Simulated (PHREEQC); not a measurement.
Predominance of As at 25 °C: total As 9e-06 mol/kgw, F 0.00012, in an inert sodium salt; pH is set by adding NaOH or an inert acid, and the ionic strength runs from 0.010 to 0.15 mol/kgw over the map. No CO2 enters from the air. The second axis is pe, inside the stability field of water, with full redox equilibrium. The run lets Arsenolite, As_native precipitate or redissolve, and no other solid.  Each point names the form that holds most of the As.

Equilibrium calculation in PHREEQC: ion-association model, wateq4f.dat.

Q: Which form predominates at each of these points? (1) pH 1, pe 12 (Eh 0.71 V); (2) pH 10, pe 1 (Eh 0.06 V); (3) pH 13, pe -2 (Eh -0.12 V); (4) pH 1, pe 0 (Eh 0.00 V); (5) pH 6, pe -1 (Eh -0.06 V); (6) pH 13, pe -8 (Eh -0.47 V).

A: (1) H3AsO4 (aq); (2) HAsO4-2; (3) AsO4-3; (4) As_native (solid); (5) H3AsO3 (aq); (6) AsO4-3.

Phases and species missing from the database can't appear, and slow reactions may keep a real system off this map.
